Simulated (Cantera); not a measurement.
## MgCl₂ + H₂ + N₂ (halide evaporation, hydrolysis and transport)

A closed system holds: 1 mol MgCl₂, 21 mol H₂, 4.2 mol N₂.

Method: chemical equilibrium by Gibbs-energy minimisation in Cantera with the NASA 1993 tables (ideal gas, pure condensed phases). Candidate condensed phases: Mg, MgCl₂, NH₄Cl; 18 gas species. Rates play no part.

### Question
Map the stable condensed phases over T = 377, 427, 477, 527, 577, 627, 677, 727, 777, 827 °C and P in Pa = 0.10, 0.56, 3.2, 18, 100, 560, 3200, 18000, 100000.

### Answer
```
T in °C \ P in Pa
           0.10   0.56    3.2     18    100    560   3200  18000 100000
    827       A      A      A      A      A      A      A      B      B
    777       A      A      A      A      A      A      B      B      B
    727       A      A      A      A      A      B      B      B      B
    677       A      A      A      A      A      B      B      B      B
    627       A      A      A      A      B      B      B      B      B
    577       A      A      A      B      B      B      B      B      B
    527       A      B      B      B      B      B      B      B      B
    477       B      B      B      B      B      B      B      B      B
    427       B      B      B      B      B      B      B      B      B
    377       B      B      B      B      B      B      B      B      B
```
A: gas only; B: MgCl₂.
